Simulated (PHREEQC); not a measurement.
PHREEQC input (ion-association model, wateq4f.dat):

```
SOLUTION_SPECIES
  PO4-3 + 3H+ = H3PO4  # constants of phreeqc.dat
    -log_k 21.721
    -delta_h -10.1 kJ
SOLUTION 1
  temp 20
  units mmol/kgw
  pH 7 charge
  P 24
  Na 29.6
  S(6) 2.8
END
```

Output:

```
Initial solution 1.

-----------------------------Solution composition------------------------------

	Elements           Molality       Moles

	Na                2.960e-02   2.960e-02
	P                 2.400e-02   2.400e-02
	S(6)              2.800e-03   2.800e-03

----------------------------Description of solution----------------------------

                                       pH  =   4.615      Charge balance
                                       pe  =   4.000
                        Activity of water  =   0.999
                 Ionic strength (mol/kgw)  =   3.213e-02
                       Mass of water (kg)  =   1.000e+00
                 Total alkalinity (eq/kg)  =  -2.202e-11
                       Temperature (°C)  =  20.00
                  Electrical balance (eq)  =   5.771e-11
 Percent error, 100*(Cat-|An|)/(Cat+|An|)  =   0.00
                               Iterations  =   9
                                  Total H  = 1.110604e+02
                                  Total O  = 5.561342e+01

----------------------------Distribution of species----------------------------

                                               Log       Log       Log    mole V
   Species          Molality    Activity  Molality  Activity     Gamma  cm³/mol

   H+              2.785e-05   2.429e-05    -4.555    -4.615    -0.059      0.00
   OH-             3.320e-10   2.792e-10    -9.479    -9.554    -0.075     (0)
   H2O             5.551e+01   9.990e-01     1.744    -0.000     0.000     18.05
H(0)          8.725e-21
   H2              4.363e-21   4.395e-21   -20.360   -20.357     0.003     (0)
Na            2.960e-02
   Na+             2.940e-02   2.497e-02    -1.532    -1.603    -0.071     (0)
   NaSO4-          1.933e-04   1.649e-04    -3.714    -3.783    -0.069     (0)
   NaHPO4-         2.882e-06   2.460e-06    -5.540    -5.609    -0.069     (0)
O(0)          0.000e+00
   O2              0.000e+00   0.000e+00   -53.311   -53.308     0.003     (0)
P             2.400e-02
   H2PO4-          2.383e-02   2.034e-02    -1.623    -1.692    -0.069     (0)
   HPO4-2          9.634e-05   5.052e-05    -4.016    -4.297    -0.280     (0)
   H3PO4           6.797e-05   6.847e-05    -4.168    -4.165     0.003     (0)
   NaHPO4-         2.882e-06   2.460e-06    -5.540    -5.609    -0.069     (0)
   PO4-3           3.619e-12   8.470e-13   -11.441   -12.072    -0.631     (0)
S(6)          2.800e-03
   SO4-2           2.603e-03   1.361e-03    -2.584    -2.866    -0.282     (0)
   NaSO4-          1.933e-04   1.649e-04    -3.714    -3.783    -0.069     (0)
   HSO4-           3.408e-06   2.889e-06    -5.468    -5.539    -0.072     (0)

------------------------------Saturation indices-------------------------------

  Phase               SI** log IAP   log K(293 K,   1 atm)

  H2(g)           -17.23    -20.36   -3.13  H2
  H2O(g)           -1.64     -0.00    1.64  H2O
  Mirabilite       -4.72     -6.08   -1.35  Na2SO4:10H2O
  O2(g)           -50.45    -53.31   -2.85  O2
  Thenardite       -5.90     -6.07   -0.17  Na2SO4

**For a gas, SI = log10(fugacity). Fugacity = pressure * phi / 1 atm.
  For ideal gases, phi = 1.
```

Precipitation was switched off in this run. H3PO4, which wateq4f.dat lacks, is added to it with the constant of phreeqc.dat. Rows of some solids may be left out of the saturation table. The pe isn't typed and stays at its default of 4, so the indices of metals, sulfur and redox gases mean little.
